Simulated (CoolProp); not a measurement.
Properties of CF3OCH3 (HFE-143m) along the isotherm -28.15 °C.

Values from CoolProp's reference Helmholtz-energy equation of state, Akasaka 2012.

| p (kPa) | phase | density (kg/m³) | cp (kJ/(kg K)) | Joule-Thomson coefficient (K/MPa) | isothermal compressibility (1/MPa) |
|---|---|---|---|---|---|
| 17.3 | gas | 0.8573 | 0.8195 | 52.69 | 58.33 |
| 25.4 | gas | 1.264 | 0.8243 | 51.87 | 39.89 |
| 37.2 | gas | 1.863 | 0.8312 | 51.16 | 27.41 |
| 54.7 | gas | 2.765 | 0.8423 | 51.15 | 18.82 |
| 80.3 | gas | 4.117 | 0.8653 | 53.33 | 13.03 |
| 118 | liquid | 1249 | 1.335 | -0.2833 | 0.002191 |
| 173 | liquid | 1249 | 1.335 | -0.2835 | 0.002188 |
| 254 | liquid | 1249 | 1.334 | -0.2839 | 0.002184 |
| 372 | liquid | 1250 | 1.334 | ? | 0.002179 |
| 547 | liquid | 1250 | 1.334 | -0.2852 | 0.002170 |
| 803 | liquid | 1251 | 1.333 | -0.2864 | 0.002159 |
| 1180 | liquid | ? | 1.332 | -0.2880 | 0.002141 |
| 1730 | liquid | ? | 1.330 | -0.2904 | 0.002117 |
| 2540 | liquid | 1255 | 1.328 | -0.2937 | 0.002082 |

Task: Complete the blanks.

Result: 
- 372, Joule-Thomson coefficient (K/MPa): -0.2844
- 1180, density (kg/m³): 1252
- 1730, density (kg/m³): 1253
